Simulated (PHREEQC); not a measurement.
**Geothermal or formation water (model solution)**

A made-up water analysis in mg/kgw, 85 °C, pH 6.56:

| constituent | mg/kgw |
|---|---|
| Na | 6900 |
| K | 5.12 |
| Ca | 628 |
| Mg | 871 |
| Cl | 13700 |
| S(6) as SO4 | 912 |
| Alkalinity as HCO3 | 0.396 |
| Ba | 2.75 |

Valence states are taken as typed.

All values are PHREEQC results (Pitzer model, pitzer.dat), not measurements.

Precipitation was switched off in this run.

Problem. What activity of water does the model give?

Solution. activity of water 0.988.

Problem. In which forms is C present?

Solution. HCO3- 74 %, CO2 26 % of the C.

Saturation is exceeded, for instance for Barite; the values hold only as long as no solid forms. Species that the database lacks are ignored. Constants without temperature data keep their 25 °C values here.
